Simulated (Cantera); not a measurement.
An adiabatic, constant-pressure homogeneous reactor starts with C3H8 : O2 : N2 = 1 : 16.1 : 60.6 (molar parts), equivalence ratio 0.31, at 1700 K and 825 Torr.

Cantera simulation using GRI-Mech 3.0 (53 species, 325 reactions); the numbers are that mechanism's predictions, not measurements. GRI-Mech 3.0 was tuned for natural gas; its chemistry of propane as a main component is partial and can be far from experiment.

One state of this run: T (K) = 1700; x C3H8 = 0.00519; x O2 = 0.199; x N2O = 5.27e-9; x H2O2 = 6.62e-6; x CH2CO = 0.000343. x: mole fraction; the columns are a selection and need not sum to one.

### Question
Which value of t (s) does it belong to?
A) 0.431
B) 4.31e-5
C) 9.28e-6
D) 0.0200

### Answer
C, 9.28e-6
